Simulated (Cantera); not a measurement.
## Dilute partial oxidation

An isothermal, constant-pressure homogeneous reactor starts with 0.207 % C2H4, 1.18 % O2, 98.6 % N2, equivalence ratio 0.53, at 1150 K and 101000 Pa.

Cantera simulation using GRI-Mech 3.0 (53 species, 325 reactions); the numbers are that mechanism's predictions, not measurements. GRI-Mech 3.0 was tuned for natural gas; its chemistry of ethylene as a main component is partial and can be far from experiment.

```
t (s)      x C2H4     x O2     x NO     x CO2   x CH2CO     x HO2
--------  -------  -------  -------  --------  --------  --------
7.00e-6   0.00207   0.0118   <1e-12    <1e-12    <1e-12    <1e-12
2.56e-5   0.00207   0.0118   <1e-12    <1e-12    <1e-12    <1e-12
9.36e-5   0.00207   0.0118   <1e-12    <1e-12    <1e-12    <1e-12
0.000343  0.00207   0.0118   <1e-12    <1e-12  4.52e-12  5.20e-12
0.00125   0.00207   0.0118   <1e-12    <1e-12   1.03e-8   1.20e-8
0.00458   2.27e-5  0.00777  1.68e-8  0.000716   1.66e-5   4.10e-6
0.0168     <1e-12  0.00624  8.43e-8   0.00288    <1e-12   1.53e-6
0.0613     <1e-12  0.00574  9.59e-8   0.00388    <1e-12   7.33e-7
0.224      <1e-12  0.00563  9.78e-8   0.00412    <1e-12   1.35e-7
0.820      <1e-12  0.00562  9.95e-8   0.00414    <1e-12   1.04e-8
3.00       <1e-12  0.00562  1.02e-7   0.00414    <1e-12  8.18e-10
```
x: mole fraction; the columns are a selection and need not sum to one.

Equilibrium at this temperature and pressure: C2H4 <1e-12, O2 0.00561, NO 2.41e-5, CO2 0.00414, CH2CO <1e-12, HO2 1.01e-10 (gas phase only).
